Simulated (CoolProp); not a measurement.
Vapour-liquid equilibrium of R125 (1) + CF3OCH3 (HFE-143m) (2) at 274.4 K; x and y are mole fractions of (1).

The numbers come from the multi-fluid Helmholtz-energy mixture model, Lemmon 2005 and Akasaka 2012; pair parameters Bell 2016 in CoolProp.

| x | bubble pressure (MPa) | y at the bubble point | dew pressure at overall composition x (MPa) | liquid density (mol/L) |
|---|---|---|---|---|
| 0.05 | 0.2865 | 0.104 | 0.2767 | 11.63 |
| 0.2 | 0.3444 | 0.361 | 0.3056 | 11.55 |
| 0.35 | 0.4059 | 0.551 | 0.3415 | 11.47 |
| 0.5 | 0.4701 | 0.696 | 0.3872 | 11.37 |
| 0.65 | 0.5363 | 0.810 | 0.4475 | 11.26 |
| 0.8 | 0.6042 | 0.901 | 0.5299 | 11.13 |
| 0.95 | 0.6737 | 0.977 | 0.6473 | 11.00 |

No azeotrope shows between x = 0.05 and 0.95.

The pair parameters rest on a limited set of measurements; away from them the model extrapolates.
